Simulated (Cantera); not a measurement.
Mixture: 2.39 % C₂H₄, 15.2 % O₂, 82.4 % N₂, at 25.0 bar, adiabatic and at constant volume. Ignition delay is the time to a rise of 400 K.

Cantera simulation using GRI-Mech 3.0 (53 species, 325 reactions); the numbers are that mechanism's predictions, not measurements. GRI-Mech 3.0 was tuned for natural gas; its chemistry of ethylene as a main component is partial and can be far from experiment. The pressure lies above the range GRI-Mech 3.0 was tuned for (to about 10 atm).

Task: Predict: delay at 1300 K; delay at 1500 K; delay at 1700 K; delay at 1900 K; apparent activation energy between 1800 and 2000 K.

Result: 
| Quantity | Value |
|---|---|
| delay at 1300 K | 0.187 ms |
| delay at 1500 K | 6.89 µs |
| delay at 1700 K | 1.67 µs |
| delay at 1900 K | 0.798 µs |
| apparent activation energy between 1800 and 2000 K | 91 kJ/mol |
